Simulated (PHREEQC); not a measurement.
Predominance of Mn at 25 °C: total Mn 7e-06 mol/kgw, in an inert sodium salt; pH is set by adding NaOH or an inert acid, and the ionic strength runs from 0.010 to 0.15 mol/kgw over the map. No CO2 enters from the air. The second axis is pe, inside the stability field of water, with full redox equilibrium. The run lets Pyrochroite, Pyrolusite, Manganite, Hausmannite, Bixbyite precipitate or redissolve, and no other solid.  Each point names the form that holds most of the Mn.

Equilibrium calculation in PHREEQC: ion-association model, wateq4f.dat.

Question: Which form predominates at each of these points? (1) pH 11, pe 0.5 (Eh 0.03 V); (2) pH 13, pe -2.5 (Eh -0.15 V); (3) pH 13, pe -7 (Eh -0.41 V); (4) pH 11, pe 8 (Eh 0.47 V); (5) pH 1, pe 12.5 (Eh 0.74 V); (6) pH 13, pe -11.5 (Eh -0.68 V); (7) pH 2, pe 9.5 (Eh 0.56 V).

Answer: (1) Hausmannite (solid); (2) Hausmannite (solid); (3) Pyrochroite (solid); (4) Pyrolusite (solid); (5) Mn+2; (6) Pyrochroite (solid); (7) Mn+2.

Phases and species missing from the database can't appear, and slow reactions may keep a real system off this map.
